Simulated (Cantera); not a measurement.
## Equilibrium for fluorocarbon and chlorocarbon gases: CCl₄ + H₂

Charge: 1 mol CCl₄, 0.089 mol H₂, equilibrated at 1452 °C and 58.5 Torr.

Equilibrium computed with Cantera from the NASA thermochemical tables; the gas is ideal and each condensed phase is pure. Candidate condensed phases: C, C₆H₆, C₇H₈, C₈H₁₈; 91 gas species. The numbers say what is thermodynamically allowed, not how fast it happens.

```json
{
 "x(Cl)": "0.511",
 "x(Cl₂)": "0.426",
 "x(HCl)": "0.0634",
 "x(C₂Cl₂)": "3.64e-5",
 "x(CCl₃)": "2.52e-6",
 "x(CCl₂)": "2.50e-6",
 "x(CCl₄)": "1.19e-6",
 "n(C(graphite))": "1.000 mol",
 "gas_amount": "2.806 mol"
}
```
